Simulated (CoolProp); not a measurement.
A single-stage vapour-compression cycle with 1-butene: evaporating at 252.15 K (dew point), condensing at 290.15 K (bubble point), superheat 10 K, subcooling 8 K, compressor efficiency 0.85, no pressure losses. Each further row changes one setting.

Computed with CoolProp (reference Helmholtz-energy equation of state, Lemmon 2005). It is a short technical equation, of lower accuracy than the large ones.

```
case                              cooling COP  pressure ratio  discharge temperature (K)  refrigerating effect (kJ/kg)  volumetric capacity (kJ/m³)
--------------------------------  -----------  --------------  -------------------------  ----------------------------  ---------------------------
as stated                                5.19            4.21                      312.1                           355                          514
evaporating temperature 257.15 K         6.21            3.39                      309.8                           361                            ?
condensing temperature 285.15 K          6.09               ?                      306.2                           366                          530
subcooling 13 K                             ?            4.21                      312.1                           366                          530
superheat 20 K                           5.19            4.21                          ?                           369                          514
compressor efficiency 0.75                  ?            4.21                          ?                           355                          514
```

Q: Fill in the missing entries.

A: 
- evaporating temperature 257.15 K, volumetric capacity (kJ/m³): 641
- condensing temperature 285.15 K, pressure ratio: 3.57
- subcooling 13 K, cooling COP: 5.36
- superheat 20 K, discharge temperature (K): 322.4
- compressor efficiency 0.75, cooling COP: 4.58
- compressor efficiency 0.75, discharge temperature (K): 317.6
